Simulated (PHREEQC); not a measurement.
Part of a PHREEQC output (ion-association model, phreeqc.dat) (species under 1e-09 mol/kgw left out):

```
Initial solution 1.

-----------------------------Solution composition------------------------------

	Elements           Molality       Moles

	Cl                3.420e-01   3.420e-01
	Mg                8.669e-03   8.669e-03
	N(5)              1.380e-04   1.380e-04
	S(6)              8.600e-03   8.600e-03
	Sr                1.710e-01   1.710e-01

----------------------------Description of solution----------------------------

                                       pH  =   6.903      Charge balance
                                       pe  =   4.000
    Specific Conductance (µS/cm,  20°C)  = 25836
                        Density (g/cm³)  =   1.02264
                               Volume (L)  =   1.00539
                        Activity of water  =   0.991
                 Ionic strength (mol/kgw)  =   5.269e-01
                       Mass of water (kg)  =   1.000e+00
                 Total alkalinity (eq/kg)  =  -3.486e-17
                       Temperature (°C)  =  20.00
                  Electrical balance (eq)  =  -2.924e-14
 Percent error, 100*(Cat-|An|)/(Cat+|An|)  =  -0.00
                               Iterations  =   6
                                  Total H  = 1.110124e+02
                                  Total O  = 5.554103e+01

----------------------------Distribution of species----------------------------

                                               Log       Log       Log    mole V
   Species          Molality    Activity  Molality  Activity     Gamma  cm³/mol

   H+              1.637e-07   1.251e-07    -6.786    -6.903    -0.117      0.00
   OH-             8.604e-08   5.425e-08    -7.065    -7.266    -0.200     -3.13
   H2O             5.551e+01   9.911e-01     1.744    -0.004     0.000     18.05
Cl            3.420e-01
   Cl-             3.420e-01   2.218e-01    -0.466    -0.654    -0.188     18.52
Mg            8.669e-03
   Mg+2            8.356e-03   2.462e-03    -2.078    -2.609    -0.531    -20.40
   MgSO4           3.126e-04   3.529e-04    -3.505    -3.452     0.053      5.63
   MgOH+           6.237e-08   4.475e-08    -7.205    -7.349    -0.144     (0)
N(5)          1.380e-04
   NO3-            1.380e-04   8.426e-05    -3.860    -4.074    -0.214     29.68
S(6)          8.600e-03
   SrSO4           4.859e-03   5.486e-03    -2.313    -2.261     0.053     24.04
   SO4-2           3.429e-03   6.971e-04    -2.465    -3.157    -0.692     16.30
   MgSO4           3.126e-04   3.529e-04    -3.505    -3.452     0.053      5.63
   HSO4-           1.034e-08   7.618e-09    -7.985    -8.118    -0.133     40.50
Sr            1.710e-01
   Sr+2            1.661e-01   4.285e-02    -0.780    -1.368    -0.589    -16.57
   SrSO4           4.859e-03   5.486e-03    -2.313    -2.261     0.053     24.04
   SrOH+           2.562e-08   1.741e-08    -7.591    -7.759    -0.168     (0)

------------------------------Saturation indices-------------------------------

  Phase               SI** log IAP   log K(293 K,   1 atm)

  Celestite         2.11     -4.52   -6.63  SrSO4
  H2(g)           -21.85    -24.93   -3.09  H2
  H2O(g)           -1.64     -0.00    1.63  H2O
  O2(g)           -41.31    -44.16   -2.85  O2

**For a gas, SI = log10(fugacity). Fugacity = pressure * phi / 1 atm.
  For ideal gases, phi = 1.
```

**Question.** What share of the S does its main species hold, and what mean charge does dissolved S carry?

**Answer.** SrSO4 holds 56 % of the S; over all its species the charge per S is -0.80.

Precipitation was switched off in this run. Saturation is exceeded, for instance for Celestite; the values hold only as long as no solid forms. Rows of some solids may be left out of the saturation table. The pe isn't typed and stays at its default of 4, so the indices of metals, sulfur and redox gases mean little.
